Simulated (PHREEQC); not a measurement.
PHREEQC input (Pitzer model, pitzer.dat):

```
SOLUTION 1
  temp 21
  units mol/kgw
  pH 7 charge
  S(6) 0.35
  Na 1.233
  C(4) 0.023
  Cl 0.51
END
```

Output:

```
Initial solution 1.

-----------------------------Solution composition------------------------------

	Elements           Molality       Moles

	C(4)              2.300e-02   2.300e-02
	Cl                5.100e-01   5.100e-01
	Na                1.233e+00   1.233e+00
	S(6)              3.500e-01   3.500e-01

----------------------------Description of solution----------------------------

                                       pH  =   7.759      Charge balance
                                       pe  =   4.000
    Specific Conductance (µS/cm,  21°C)  = 69176
                        Density (g/cm³)  =   1.06112
                               Volume (L)  =   1.01916
                        Activity of water  =   0.970
                 Ionic strength (mol/kgw)  =   1.583e+00
                       Mass of water (kg)  =   1.000e+00
                 Total alkalinity (eq/kg)  =   2.300e-02
                       Total CO2 (mol/kg)  =   2.300e-02
                       Temperature (°C)  =  21.00
                  Electrical balance (eq)  =   2.871e-10
 Percent error, 100*(Cat-|An|)/(Cat+|An|)  =   0.00
                               Iterations  =  13
                         Gamma iterations  =   4
                      Osmotic coefficient  =   0.80027
                         Density of water  =   0.99799
                                  Total H  = 1.110347e+02
                                  Total O  = 5.697487e+01

----------------------------Distribution of species----------------------------

                                                    MacInnes  MacInnes
                                MacInnes       Log       Log       Log    mole V
   Species          Molality    Activity  Molality  Activity     Gamma  cm³/mol

   OH-             7.643e-07   4.133e-07    -6.117    -6.384    -0.267     -1.44
   H+              2.818e-08   1.740e-08    -7.550    -7.759    -0.209      0.00
   H2O             5.551e+01   9.700e-01     1.744    -0.013     0.000     18.05
C(4)          2.300e-02
   HCO3-           2.230e-02   1.076e-02    -1.652    -1.968    -0.317     28.31
   CO2             3.482e-04   4.473e-04    -3.458    -3.349     0.109     34.24
   CO3-2           3.475e-04   2.601e-05    -3.459    -4.585    -1.126      1.37
Cl            5.100e-01
   Cl-             5.100e-01   2.953e-01    -0.292    -0.530    -0.237     19.02
Na            1.233e+00
   Na+             1.233e+00   7.108e-01     0.091    -0.148    -0.239     -0.19
S(6)          3.500e-01
   SO4-2           3.500e-01   2.041e-02    -0.456    -1.690    -1.234     20.11
   HSO4-           5.422e-08   3.030e-08    -7.266    -7.519    -0.253     40.99

------------------------------Saturation indices-------------------------------

  Phase               SI** log IAP   log K(294 K,   1 atm)

  Burkeite         -8.08     -8.85   -0.77  Na6CO3(SO4)2
  CO2(g)           -1.93     -3.35   -1.42  CO2
  H2O(g)           -1.62     -0.01    1.61  H2O
  Halite           -2.25     -0.68    1.57  NaCl
  Mirabilite       -0.70     -2.12   -1.42  Na2SO4:10H2O
  Nahcolite        -1.75    -12.49  -10.74  NaHCO3
  Natron           -4.19     -5.01   -0.82  Na2CO3:10H2O
  Thenardite       -1.71     -1.99   -0.28  Na2SO4
  Trona            -6.02    -17.40  -11.38  Na3H(CO3)2:2H2O

**For a gas, SI = log10(fugacity). Fugacity = pressure * phi / 1 atm.
  For ideal gases, phi = 1.
```

This is a speciation only: nothing precipitates in the calculation. Complexes and solids missing from the database can't appear. In brines, pH and single-ion activities rest on the MacInnes convention. Rows of some solids may be left out of the saturation table. The pe isn't typed and stays at its default of 4, so the indices of metals, sulfur and redox gases mean little.
